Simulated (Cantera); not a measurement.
Cantera run:

```python
import numpy as np
import cantera as ct

gas_names = [...]  # 123 gases of nasa_gas.yaml made of C, H, O, Si
cond_names = """
    C(gr) C6H6(L) C7H8(L) C8H18(L),n-octa H2O(s) H2O(L) Si(cr) Si(L) SiC(b) SiO2(Lqz) SiO2(hqz) SiO2(L)
""".split()


# ... load() reads the species with a 1 bar reference pressure and builds the phases ...
atoms = {
    'TEOS': {'Si': 1, 'C': 8, 'H': 20, 'O': 4},
    'H2O': {'H': 2, 'O': 1},
    'H2': {'H': 2},
    'O2': {'O': 2},
}
top_T = {'C(gr)': 4500, 'SiC(b)': 3050}  # K; cautious upper limits of use, not melting points


# ... equilibrate(T, P, feed) seeds the gas with the atoms and calls Mixture.equilibrate('TP', solver="vcs", rtol=1e-11, max_steps=5000) ...
results = []
feed = {'TEOS': 1, 'H2O': 0.56, 'H2': 5, 'O2': 2.3}  # mol
for P in [5, 21, 85, 350, 1400, 5900, 24000, 100000]:
    for T in [1223, 1273, 1323, 1373, 1423, 1473, 1523, 1573, 1623, 1673, 1723, 1773, 1823]:
        mix = equilibrate(T, P, feed)
        results.append((T, P, feed, dict(zip(mix.species_names, mix.species_moles))))

for T, P, feed, n in results:
    print(f"{T:7g} {P:10.4g}  " + (" + ".join(c for c in cond_names if n.get(c, 0) > 1e-12) or "gas only"))
```

Result:

```
   1223          5  SiC(b) + SiO2(hqz)
   1273          5  SiC(b) + SiO2(hqz)
   1323          5  SiO2(hqz)
   1373          5  SiO2(hqz)
   1423          5  SiO2(hqz)
   1473          5  SiO2(hqz)
   1523          5  SiO2(hqz)
   1573          5  SiO2(hqz)
   1623          5  gas only
   1673          5  gas only
   1723          5  gas only
   1773          5  gas only
   1823          5  gas only
   1223         21  SiC(b) + SiO2(hqz)
   1273         21  SiC(b) + SiO2(hqz)
   1323         21  SiC(b) + SiO2(hqz)
   1373         21  SiO2(hqz)
   1423         21  SiO2(hqz)
   1473         21  SiO2(hqz)
   1523         21  SiO2(hqz)
   1573         21  SiO2(hqz)
   1623         21  SiO2(hqz)
   1673         21  gas only
   1723         21  gas only
   1773         21  gas only
   1823         21  gas only
   1223         85  C(gr) + SiO2(hqz)
   1273         85  SiC(b) + SiO2(hqz)
   1323         85  SiC(b) + SiO2(hqz)
   1373         85  SiC(b) + SiO2(hqz)
   1423         85  SiC(b) + SiO2(hqz)
   1473         85  SiO2(hqz)
   1523         85  SiO2(hqz)
   1573         85  SiO2(hqz)
   1623         85  SiO2(hqz)
   1673         85  SiO2(hqz)
   1723         85  gas only
   1773         85  gas only
   1823         85  gas only
   1223        350  C(gr) + SiO2(hqz)
   1273        350  C(gr) + SiO2(hqz)
   1323        350  C(gr) + SiO2(hqz)
   1373        350  SiC(b) + SiO2(hqz)
   1423        350  SiC(b) + SiO2(hqz)
   1473        350  SiC(b) + SiO2(hqz)
   1523        350  SiO2(hqz)
   1573        350  SiO2(hqz)
   1623        350  SiO2(hqz)
   1673        350  SiO2(hqz)
   1723        350  SiO2(L)
   1773        350  SiO2(L)
   1823        350  gas only
   1223       1400  C(gr) + SiO2(hqz)
   1273       1400  C(gr) + SiO2(hqz)
   1323       1400  C(gr) + SiO2(hqz)
   1373       1400  C(gr) + SiO2(hqz)
   1423       1400  SiC(b) + SiO2(hqz)
   1473       1400  SiC(b) + SiO2(hqz)
   1523       1400  SiC(b) + SiO2(hqz)
   1573       1400  SiC(b) + SiO2(hqz)
   1623       1400  SiO2(hqz)
   1673       1400  SiO2(hqz)
   1723       1400  SiO2(L)
   1773       1400  SiO2(L)
   1823       1400  SiO2(L)
   1223       5900  C(gr) + SiO2(hqz)
   1273       5900  C(gr) + SiO2(hqz)
   1323       5900  C(gr) + SiO2(hqz)
   1373       5900  C(gr) + SiO2(hqz)
   1423       5900  C(gr) + SiO2(hqz)
   1473       5900  C(gr) + SiO2(hqz)
   1523       5900  SiC(b) + SiO2(hqz)
   1573       5900  SiC(b) + SiO2(hqz)
   1623       5900  SiC(b) + SiO2(hqz)
   1673       5900  SiO2(hqz)
   1723       5900  SiO2(L)
   1773       5900  SiO2(L)
   1823       5900  SiO2(L)
   1223    2.4e+04  C(gr) + SiO2(hqz)
   1273    2.4e+04  C(gr) + SiO2(hqz)
   1323    2.4e+04  C(gr) + SiO2(hqz)
   1373    2.4e+04  C(gr) + SiO2(hqz)
   1423    2.4e+04  C(gr) + SiO2(hqz)
   1473    2.4e+04  C(gr) + SiO2(hqz)
   1523    2.4e+04  C(gr) + SiO2(hqz)
   1573    2.4e+04  C(gr) + SiO2(hqz)
   1623    2.4e+04  SiC(b) + SiO2(hqz)
   1673    2.4e+04  SiC(b) + SiO2(hqz)
   1723    2.4e+04  SiC(b) + SiO2(L)
   1773    2.4e+04  SiO2(L)
   1823    2.4e+04  SiO2(L)
   1223      1e+05  C(gr) + SiO2(hqz)
   1273      1e+05  C(gr) + SiO2(hqz)
   1323      1e+05  C(gr) + SiO2(hqz)
   1373      1e+05  C(gr) + SiO2(hqz)
   1423      1e+05  C(gr) + SiO2(hqz)
   1473      1e+05  C(gr) + SiO2(hqz)
   1523      1e+05  C(gr) + SiO2(hqz)
   1573      1e+05  C(gr) + SiO2(hqz)
   1623      1e+05  C(gr) + SiO2(hqz)
   1673      1e+05  C(gr) + SiO2(hqz)
   1723      1e+05  SiC(b) + SiO2(L)
   1773      1e+05  SiC(b) + SiO2(L)
   1823      1e+05  SiC(b) + SiO2(L)
```

These are equilibrium values from Cantera (NASA tables, ideal gas, pure condensed phases), not measurements of a reactor. The feed counts by its element totals alone. Mutual solubility and eutectic melting of coexisting phases are not modelled. The tables hold silica as quartz up to 1696 K and as liquid above; real silica turns to tridymite and cristobalite and melts near 1996 K. Gases not in the tables: Si(OH)4.
